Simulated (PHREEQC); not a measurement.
Synthetic water in mmol/kgw, 90 °C, pH 6.43:

```
constituent           mmol/kgw
--------------------  --------
Na                         536
K                         39.2
Ca                       0.951
Mg                        20.4
Cl                         582
S(6)                      15.1
Alkalinity (meq/kgw)    0.0188
Sr                         4.6
Ba                        0.02
```

Valence states are taken as typed.

Model: Pitzer model, pitzer.dat, run in PHREEQC.

```yaml
ionic_strength: 0.661 mol/kgw
activity_of_water: 0.981
specific_conductance: 142000 µS/cm
density: 0.990 g/cm³
osmotic_coefficient: 0.906
charge_balance_error: 1.2 %
```

```tsv
species	molality	activity	log γ
Cl-	0.582	0.354	-0.216
Na+	0.536	0.358	-0.176
K+	0.0392	0.0245	-0.205
Mg+2	0.0204	0.00380	-0.729
SO4-2	0.0151	0.00117	-1.111
Sr+2	0.00460	0.000782	-0.770
Ca+2	0.000951	0.000161	-0.770
Ba+2	2.00e-5	3.08e-6	-0.813
HCO3-	1.61e-5	8.58e-6	-0.273
CO2	6.87e-6	7.58e-6	0.043
OH-	1.89e-6	1.04e-6	-0.260
MgOH+	1.79e-6	1.64e-6	-0.038
HSO4-	5.17e-7	2.98e-7	-0.239
H+	5.11e-7	3.72e-7	-0.139
CO3-2	1.95e-8	1.65e-9	-1.071
```

This is a speciation only: nothing precipitates in the calculation. Examples of supersaturated solids here: Barite, Celestite. Others may be too. Constants without temperature data keep their 25 °C values here.
